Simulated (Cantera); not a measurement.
Predominance diagram of Cu at 1150 K against the partial pressures of O₂ and F₂ (log10, bar). Source: NASA polynomial tables (part measured, part estimated), evaluated in Cantera. Candidates: Cu(s), CuF₂(l), CuO(s), Cu₂O(s). Only these pure phases compete in this equilibrium. 

Question: Which phase is stable at these pairs, and which metal-bearing vapour leads over it? (-22.3, -9.2); (-13.9, -9.2); (-16.7, -18.5); (0, -4.6); (-27.9, -9.2); (-19.5, -32.4); (-25.1, -18.5)

Answer: 
| log p(O₂) | log p(F₂) | phase | chief vapour | log p (bar) |
|---|---|---|---|---|
| -22.3 | -9.2 | CuF₂(l) | CuF₂ | -3.3 |
| -13.9 | -9.2 | CuF₂(l) | CuF₂ | -3.3 |
| -16.7 | -18.5 | Cu(s) | CuF | -4.1 |
| 0 | -4.6 | CuF₂(l) | CuF₂ | -3.3 |
| -27.9 | -9.2 | CuF₂(l) | CuF₂ | -3.3 |
| -19.5 | -32.4 | Cu(s) | Cu | -8.5 |
| -25.1 | -18.5 | Cu(s) | CuF | -4.1 |
